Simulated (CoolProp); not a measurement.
A single-stage vapour-compression cycle with the fluid: evaporating at 217.15 K (dew point), condensing at 252.15 K (bubble point), superheat 0 K, subcooling 2 K, compressor efficiency 0.65, no pressure losses. The same conditions are run with several fluids, on thermodynamics alone (safety and materials aside).

Model: reference Helmholtz-energy equation of state of each fluid (R1234yf: Lemmon 2022; R22: Kamei 1995; propylene: Lemmon 2013; R410A: Lemmon 2003; ammonia: Gao 2020; R152A: Outcalt 1996), in CoolProp. Blends and air are pseudo-pure fits.

| fluid | cooling COP | pressure ratio | discharge temperature (K) | refrigerating effect (kJ/kg) | volumetric capacity (kJ/m³) |
|---|---|---|---|---|---|
| R1234yf | 3.56 | 5.44 | 275.1 | 155 | 265 |
| R22 | … | 5.03 | 314.4 | … | 475 |
| propylene | 3.59 | 4.33 | 295.8 | 374 | 611 |
| R410A | 3.52 | 4.85 | 306.6 | 231 | 767 |
| ammonia | 3.41 | … | 395.4 | 1290 | … |
| R152A | … | … | 308.6 | 304 | 217 |

### Question
Complete the blanks.

### Answer

- R22, cooling COP: 3.57
- R22, refrigerating effect (kJ/kg): 207
- ammonia, pressure ratio: 6.43
- ammonia, volumetric capacity (kJ/m³): 347
- R152A, cooling COP: 3.60
- R152A, pressure ratio: 6.01
